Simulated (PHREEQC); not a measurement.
PHREEQC input (Pitzer model, pitzer.dat):

```
SOLUTION 1
  temp 25
  units mol/kgw
  pH 7 charge
END
SELECTED_OUTPUT 1
  -reset false
  -pH true
  -pe true
  -ionic_strength true
  -water true
  -totals Ba S
  -molalities H+ Ba+2 SO4-2 OH- HSO4-
  -equilibrium_phases Barite
PRINT
  -reset false
USE solution 1
REACTION_PRESSURE 1
  1 50 100 200 300 400 500 600 800 1000
EQUILIBRIUM_PHASES 1
  Barite 0 30
END
```

Selected output (columns that matter, 10 of 10 rows; P (atm) added in front):

```
P (atm)	pH	mu	Ba	S	m_H+	m_Ba+2	m_SO4-2	m_OH-
1	6.9977	4.9581e-05	1.237e-05	1.237e-05	1.0139e-07	1.237e-05	1.237e-05	1.015e-07
50	6.9881	5.2188e-05	1.3021e-05	1.3021e-05	1.0366e-07	1.3021e-05	1.3021e-05	1.0378e-07
100	6.9786	5.4873e-05	1.3692e-05	1.3692e-05	1.0599e-07	1.3692e-05	1.3692e-05	1.0611e-07
200	6.96	6.0304e-05	1.5048e-05	1.5048e-05	1.1066e-07	1.5048e-05	1.5048e-05	1.1079e-07
300	6.9421	6.5789e-05	1.6418e-05	1.6418e-05	1.1536e-07	1.6418e-05	1.6418e-05	1.1549e-07
400	6.9249	7.1299e-05	1.7795e-05	1.7795e-05	1.2007e-07	1.7795e-05	1.7795e-05	1.2021e-07
500	6.9082	7.6807e-05	1.9171e-05	1.9171e-05	1.248e-07	1.9171e-05	1.9171e-05	1.2495e-07
600	6.8921	8.2288e-05	2.054e-05	2.054e-05	1.2956e-07	2.054e-05	2.054e-05	1.2971e-07
800	6.8614	9.3079e-05	2.3235e-05	2.3235e-05	1.3914e-07	2.3235e-05	2.3235e-05	1.3931e-07
1000	6.8324	0.00010352	2.5842e-05	2.5842e-05	1.4881e-07	2.5842e-05	2.5842e-05	1.49e-07
```
